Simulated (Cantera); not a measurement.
Input: 1 mol SiC, 1.9 mol CO2, 27 mol N2, equilibrated at 1.00 bar.

Cantera equilibrium calculation (NASA polynomials, part measured and part estimated; ideal gas, pure solids and liquids). Candidate condensed phases: C, Si, SiC, SiO2, Si2N2O, Si3N4; 34 gas species. N2 is the only nitrogen source here; it is nearly inert below about 1500 K, so the nitride shown seldom forms there in practice. Mutual solubility and eutectic melting of coexisting phases are not modelled. The tables' values for SiN are old estimates; treat these amounts as uncertain. The tables hold silica as quartz up to 1696 K and as liquid above; real silica turns to tridymite and cristobalite and melts near 1996 K. Kinetics and transport are ignored.

x: gas mole fraction; n: condensed amount in mol.

```csv
T (K),x N2,x CO,x SiO,x CO2,x Si,n C(graphite),n SiO2(β-quartz),n Si2N2O(s),n SiO2(condensed),n SiC(s)
1023,0.939,0.0600,<1e-12,0.00129,<1e-12,1.14,1.00,0,0,0
1123,0.938,0.0620,<1e-12,0.000232,<1e-12,1.11,1.00,0,0,0
1223,0.938,0.0624,6.96e-11,5.36e-5,<1e-12,1.10,1.00,0,0,0
1323,0.933,0.0669,1.03e-8,1.77e-5,<1e-12,0.968,0.912,0.0442,0,0
1423,0.902,0.0982,2.61e-7,2.71e-5,<1e-12,0,0.266,0.367,0,0
1523,0.902,0.0982,4.23e-6,2.86e-5,<1e-12,0,0.266,0.367,0,0
1623,0.902,0.0982,4.81e-5,2.99e-5,2.17e-11,0,0.266,0.366,0,0
1723,0.901,0.0981,0.000409,3.11e-5,5.81e-10,0,0,0.363,0.262,0
1823,0.899,0.0978,0.00270,3.16e-5,1.09e-8,0,0,0.340,0.239,0
1923,0.889,0.0962,(withheld),3.15e-5,(withheld),0,0,(withheld),(withheld),0
2023,0.879,0.0948,(withheld),(withheld),(withheld),0,0,(withheld),0,0
2123,0.877,0.0926,0.0308,6.60e-7,7.48e-5,0,0,0,0,0.0482
2223,0.876,0.0927,0.0307,4.01e-7,0.000250,0,0,0,0,0.0440
```

Complete the blanks.


- 1923, x SiO: 0.0146
- 1923, x Si: 1.50e-7
- 1923, n Si2N2O(s): 0.220
- 1923, n SiO2(condensed): 0.119
- 2023, x SiO: 0.0261
- 2023, x CO2: 4.84e-6
- 2023, x Si: 4.06e-6
- 2023, n Si2N2O(s): 0.1000
